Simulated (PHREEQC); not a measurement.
Part of a PHREEQC output (ion-association model, phreeqc.dat) (species under 1e-09 mol/kgw left out):

```
Initial solution 1.

-----------------------------Solution composition------------------------------

	Elements           Molality       Moles

	Br                9.300e-02   9.300e-02
	Mn(2)             3.300e-05   3.300e-05
	S(6)              1.233e-03   1.233e-03
	Zn                1.200e-03   1.200e-03

----------------------------Description of solution----------------------------

                                       pH  =   1.118      Charge balance
                                       pe  =   4.000
    Specific Conductance (µS/cm,  20°C)  = 29311
                        Density (g/cm³)  =   1.00361
                               Volume (L)  =   1.00410
                        Activity of water  =   0.997
                 Ionic strength (mol/kgw)  =   9.600e-02
                       Mass of water (kg)  =   1.000e+00
                 Total alkalinity (eq/kg)  =  -9.300e-02
                       Temperature (°C)  =  20.00
                  Electrical balance (eq)  =  -5.351e-17
 Percent error, 100*(Cat-|An|)/(Cat+|An|)  =  -0.00
                               Iterations  =   9
                                  Total H  = 1.111054e+02
                                  Total O  = 5.551115e+01

----------------------------Distribution of species----------------------------

                                               Log       Log       Log    mole V
   Species          Molality    Activity  Molality  Activity     Gamma  cm³/mol

   H+              9.207e-02   7.625e-02    -1.036    -1.118    -0.082      0.00
   H2O             5.551e+01   9.968e-01     1.744    -0.001     0.000     18.05
Br            9.300e-02
   Br-             9.299e-02   7.052e-02    -1.032    -1.152    -0.120     24.55
   ZnBr+           1.069e-05   8.390e-06    -4.971    -5.076    -0.105     (0)
   ZnBr2           2.304e-07   2.355e-07    -6.638    -6.628     0.010     (0)
Mn(2)         3.300e-05
   Mn+2            3.277e-05   1.336e-05    -4.485    -4.874    -0.390    -18.30
   MnSO4           2.319e-07   2.371e-07    -6.635    -6.625     0.010     24.92
S(6)          1.233e-03
   HSO4-           9.329e-04   7.324e-04    -3.030    -3.135    -0.105     40.15
   SO4-2           2.889e-04   1.099e-04    -3.539    -3.959    -0.420     14.80
   ZnSO4           1.096e-05   1.121e-05    -4.960    -4.950     0.010     22.58
   MnSO4           2.319e-07   2.371e-07    -6.635    -6.625     0.010     24.92
   Zn(SO4)2-2      2.742e-08   1.042e-08    -7.562    -7.982    -0.420    -15.84
Zn            1.200e-03
   Zn+2            1.178e-03   4.523e-04    -2.929    -3.345    -0.416    -24.38
   ZnSO4           1.096e-05   1.121e-05    -4.960    -4.950     0.010     22.58
   ZnBr+           1.069e-05   8.390e-06    -4.971    -5.076    -0.105     (0)
   ZnBr2           2.304e-07   2.355e-07    -6.638    -6.628     0.010     (0)
   Zn(SO4)2-2      2.742e-08   1.042e-08    -7.562    -7.982    -0.420    -15.84

------------------------------Saturation indices-------------------------------

  Phase               SI** log IAP   log K(293 K,   1 atm)

  H2(g)           -10.28    -13.36   -3.09  H2
  H2O(g)           -1.64     -0.00    1.63  H2O
  Hausmannite     -59.97      2.31   62.29  Mn3O4
  Manganite       -22.86      2.48   25.34  MnOOH
  O2(g)           -64.44    -67.30   -2.85  O2
  Pyrochroite     -17.84     -2.64   15.20  Mn(OH)2
  Pyrolusite      -34.60      7.59   42.19  MnO2:H2O
  Zn(OH)2(e)      -12.61     -1.11   11.50  Zn(OH)2

**For a gas, SI = log10(fugacity). Fugacity = pressure * phi / 1 atm.
  For ideal gases, phi = 1.
```

What share of the S does its main species hold, and what mean charge does dissolved S carry?

HSO4- holds 76 % of the S; over all its species the charge per S is -1.23.

Precipitation was switched off in this run. Species that the database lacks are ignored. Rows of some solids may be left out of the saturation table. The pe isn't typed and stays at its default of 4, so the indices of metals, sulfur and redox gases mean little.
